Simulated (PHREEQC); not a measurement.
A made-up water analysis in mg/kgw, 90 °C, pH 7.1:

| constituent | mg/kgw |
|---|---|
| Na | 1700 |
| K | 65.5 |
| Ca | 243 |
| Mg | 212 |
| Cl | 3070 |
| S(6) as SO4 | 880 |
| Alkalinity as HCO3 | 10.3 |
| Sr | 241 |

Valence states are taken as typed.

The numbers come from PHREEQC with the Pitzer model, pitzer.dat.

This is a speciation only: nothing precipitates in the calculation.

### Question
Predict the specific conductance, density, osmotic coefficient.

### Answer
specific conductance 29600 µS/cm; density 0.970 g/cm³; osmotic coefficient 0.879.

### Question
In which forms is C present?

### Answer
HCO3- 88 %, CO2 12 % of the C.

Saturation is exceeded, for instance for Celestite; the values hold only as long as no solid forms. Constants without temperature data keep their 25 °C values here.
